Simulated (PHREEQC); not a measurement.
Dissolve 0.011 mol HF, 0.0034 mol KF and 0.00016 mol H3PO4 per kg of water at 20 °C. It is in equilibrium with CO2 at log p = -3.4 (atm). Otherwise closed; pH follows from the charge balance.

Model: ion-association model, phreeqc.dat, run in PHREEQC.

No solid was allowed to form.

Q: Order these F species by the share of F that they hold, largest first: HF2-, F-, HF.

A: HF (65 %), F- (33 %), HF2- (2.3 %)

The pH is 2.81 and the ionic strength 0.00505 mol/kgw. Species that the database lacks are ignored.
